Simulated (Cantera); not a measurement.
Source: NASA polynomial tables (part measured, part estimated), evaluated in Cantera. Values are per mole of reaction as written; species without (g) are pure solids or liquids, kept so even where they would boil at 1 bar.

Si2C(g) + SiC2(g) ⇌ 3 SiC, with ΔH° = -1370.3 kJ and ΔS° = -429.3 J/K at 300 K.

**Question.** How far is the shortcut ΔG° ≈ ΔH°(300 K) − T·ΔS°(300 K) from the full temperature-dependent value at 1923, 2023, 2123, 2223, 2323, 2423, 2523, 2623, 2723, 2823 K?

**Answer.** 
```tsv
T (K)	shortcut (kJ)	full (kJ)	difference (kJ)	difference in log10 K
1923	-544.8	-573.4	28.6	-0.78
2023	-501.9	-534.3	32.4	-0.84
2123	-459.0	-495.4	36.4	-0.90
2223	-416.1	-456.7	40.6	-0.95
2323	-373.1	-418.1	45.0	-1.01
2423	-330.2	-379.7	49.5	-1.07
2523	-287.3	-341.5	54.2	-1.12
2623	-244.4	-303.4	59.1	-1.18
2723	-201.4	-265.5	64.0	-1.23
2823	-158.5	-227.7	69.1	-1.28
```
The shortcut ignores the heat-capacity change of the reaction.
